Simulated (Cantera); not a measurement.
Mixture: C2H4 : O2 : N2 = 1 : 4.41 : 27.8 (molar parts), equivalence ratio 0.68, at 1350 Torr, adiabatic and at constant pressure. Ignition delay is the time to a rise of 400 K.

Cantera simulation using GRI-Mech 3.0 (53 species, 325 reactions); the numbers are that mechanism's predictions, not measurements. GRI-Mech 3.0 was tuned for natural gas; its chemistry of ethylene as a main component is partial and can be far from experiment.

### Question
Predict: delay at 1250 K; delay at 1350 K; delay at 1450 K; delay at 1550 K; delay at 1650 K; delay at 1750 K; apparent activation energy between 1550 and 1750 K.

### Answer
- delay at 1250 K = 0.190 ms
- delay at 1350 K = 70.4 µs
- delay at 1450 K = 39.3 µs
- delay at 1550 K = 25.5 µs
- delay at 1650 K = 18.1 µs
- delay at 1750 K = 13.5 µs
- apparent activation energy between 1550 and 1750 K = 72 kJ/mol
